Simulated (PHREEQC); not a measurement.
PHREEQC input (ion-association model, wateq4f.dat):

```
SOLUTION_SPECIES
  PO4-3 + 3H+ = H3PO4  # constants of phreeqc.dat
    -log_k 21.721
    -delta_h -10.1 kJ
SOLUTION 1
  temp 25
  units mmol/kgw
  pH 7 charge
  N(-3) 5.9
  Si 1.1
  P 0.065
  K 0.195
  C(4) 1 CO2(g) -1
END
```

Output (species under 1e-08 mol/kgw left out):

```
Initial solution 1.

-----------------------------Solution composition------------------------------

	Elements           Molality       Moles

	C(4)              9.402e-03   9.402e-03  Equilibrium with CO2(g)
	K                 1.950e-04   1.950e-04
	N(-3)             5.900e-03   5.900e-03
	P                 6.500e-05   6.500e-05
	Si                1.100e-03   1.100e-03

----------------------------Description of solution----------------------------

                                       pH  =   6.563      Charge balance
                                       pe  =   4.000
                        Activity of water  =   1.000
                 Ionic strength (mol/kgw)  =   6.100e-03
                       Mass of water (kg)  =   1.000e+00
                 Total alkalinity (eq/kg)  =   6.030e-03
                       Total CO2 (mol/kg)  =   9.402e-03
                       Temperature (°C)  =  25.00
                  Electrical balance (eq)  =  -1.083e-18
 Percent error, 100*(Cat-|An|)/(Cat+|An|)  =  -0.00
                               Iterations  =   7
                                  Total H  = 1.110465e+02
                                  Total O  = 5.553568e+01

----------------------------Distribution of species----------------------------

                                               Log       Log       Log    mole V
   Species          Molality    Activity  Molality  Activity     Gamma  cm³/mol

   H+              2.946e-07   2.734e-07    -6.531    -6.563    -0.032      0.00
   OH-             3.982e-08   3.660e-08    -7.400    -7.436    -0.037     (0)
   H2O             5.551e+01   9.997e-01     1.744    -0.000     0.000     18.07
C(4)          9.402e-03
   HCO3-           6.001e-03   5.537e-03    -2.222    -2.257    -0.035     (0)
   CO2             3.400e-03   3.405e-03    -2.469    -2.468     0.001     (0)
   CO3-2           1.311e-06   9.496e-07    -5.882    -6.022    -0.140     (0)
K             1.950e-04
   K+              1.950e-04   1.793e-04    -3.710    -3.746    -0.036     (0)
N(-3)         5.900e-03
   NH4+            5.889e-03   5.420e-03    -2.230    -2.266    -0.036     (0)
   NH3             1.130e-05   1.130e-05    -4.947    -4.947     0.000     (0)
P             6.500e-05
   H2PO4-          5.038e-05   4.648e-05    -4.298    -4.333    -0.035     (0)
   HPO4-2          1.461e-05   1.056e-05    -4.835    -4.977    -0.141     (0)
Si            1.100e-03
   H4SiO4          1.099e-03   1.101e-03    -2.959    -2.958     0.001     (0)
   H3SiO4-         6.452e-07   5.937e-07    -6.190    -6.226    -0.036     (0)

------------------------------Saturation indices-------------------------------

  Phase               SI** log IAP   log K(298 K,   1 atm)

  Chalcedony        0.59     -2.96   -3.55  SiO2
  CO2(g)           -1.00     -2.47   -1.47  CO2
  Cristobalite      0.63     -2.96   -3.59  SiO2
  H2(g)           -21.13    -24.28   -3.15  H2
  H2O(g)           -1.51     -0.00    1.51  H2O
  NH3(g)           -6.72     -4.95    1.77  NH3
  O2(g)           -40.94    -43.83   -2.89  O2
  Quartz            1.02     -2.96   -3.98  SiO2
  Silicagel         0.06     -2.96   -3.02  SiO2
  SiO2(a)          -0.25     -2.96   -2.71  SiO2

**For a gas, SI = log10(fugacity). Fugacity = pressure * phi / 1 atm.
  For ideal gases, phi = 1.
```

Precipitation was switched off in this run. Saturation is exceeded, for instance for Quartz (slow to form), Chalcedony (slow to form); the values hold only as long as no solid forms. Complexes and solids missing from the database can't appear. H3PO4, which wateq4f.dat lacks, is added to it with the constant of phreeqc.dat. Rows of some solids may be left out of the saturation table. The pe isn't typed and stays at its default of 4, so the indices of metals, sulfur and redox gases mean little.
